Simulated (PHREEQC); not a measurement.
0.025 mol of Pyrite (FeS2) reacts with 1 kg of water holding 8.2e-05 mol CO2 at 25 °C by the database's rate law, with log area 1.9 (m² per mol), exponents 0.67, 0.5 (O2) and -0.11 (H+). O2 is buffered at 0.21 atm. The system is closed to CO2. The run lets Goethite precipitate or redissolve, and no other solid.

Model: ion-association model, phreeqc.dat, run in PHREEQC.

| time (s) | pH | dissolved Fe (mol/kgw) | dissolved S (mol/kgw) |
|---|---|---|---|
| 1880000 | 2.56 | 3.74e-8 | 0.00163 |
| 3750000 | 2.32 | 2.68e-7 | 0.00302 |
| 5620000 | 2.18 | 8.46e-7 | 0.00433 |
| 7500000 | 2.08 | 1.89e-6 | 0.00557 |
| 9380000 | 2.01 | 3.49e-6 | 0.00677 |
| 1.12e7 | 1.95 | 5.72e-6 | 0.00792 |
| 1.31e7 | 1.90 | 8.62e-6 | 0.00903 |
| 1.50e7 | 1.86 | 1.23e-5 | 0.0101 |
| 1.69e7 | 1.83 | 1.67e-5 | 0.0112 |
| 1.88e7 | 1.79 | 2.18e-5 | 0.0122 |
| 2.06e7 | 1.77 | 2.78e-5 | 0.0132 |
| 2.25e7 | 1.74 | 3.46e-5 | 0.0142 |
| 2.44e7 | 1.72 | 4.23e-5 | 0.0151 |
| 2.62e7 | 1.69 | 5.07e-5 | 0.0160 |
| 2.81e7 | 1.67 | 5.99e-5 | 0.0169 |
| 3.00e7 | 1.66 | 6.99e-5 | 0.0178 |

Goethite from the start (pH 2.56).

Species that the database lacks are ignored.
